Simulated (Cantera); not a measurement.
# Adiabatic ignition

An adiabatic, constant-pressure homogeneous reactor starts with 1.27 % C2H4, 20.7 % O2, 78.0 % N2, at 1650 K and 68000 Pa.

Model: GRI-Mech 3.0 (53 species, 325 reactions), integrated in Cantera. GRI-Mech 3.0 was tuned for natural gas; its chemistry of ethylene as a main component is partial and can be far from experiment.

```tsv
t (s)	T (K)	x C2H4	x O2	x NO	x C2H	x O
4.00e-6	1650	0.0126	0.207	<1e-12	<1e-12	1.69e-8
1.13e-5	1650	0.0126	0.207	<1e-12	1.35e-12	1.47e-7
3.21e-5	1650	0.0125	0.207	9.13e-12	9.99e-10	2.61e-5
9.07e-5	1871	<1e-12	0.170	7.32e-7	<1e-12	0.00958
0.000257	1931	<1e-12	0.163	8.11e-6	<1e-12	0.0126
0.000727	2014	<1e-12	0.165	2.96e-5	<1e-12	0.00655
0.00206	2069	<1e-12	0.168	6.48e-5	<1e-12	0.00217
0.00583	2088	<1e-12	0.169	0.000104	<1e-12	0.000765
0.0165	2090	<1e-12	0.169	0.000169	<1e-12	0.000650
0.0467	2090	<1e-12	0.169	0.000348	<1e-12	0.000648
0.132	2089	<1e-12	0.168	0.000840	<1e-12	0.000642
0.374	2086	<1e-12	0.168	0.00211	<1e-12	0.000628
1.06	2080	<1e-12	0.166	0.00477	<1e-12	0.000600
3.00	2073	<1e-12	0.165	0.00757	<1e-12	0.000571
```
x: mole fraction; the columns are a selection and need not sum to one.

The time of steepest temperature rise comes out as 53.4 µs and the temperature at 3.00 s comes out as 2073 K. The equilibrium temperature is 2072 K and the x(C2H4) at 3.00 s is <1e-12 (gas-phase equilibrium <1e-12). The x(O2) at 3.00 s is 0.165 (gas-phase equilibrium 0.165) and the x(NO) at 3.00 s comes out as 0.00757 (gas-phase equilibrium 0.00818).
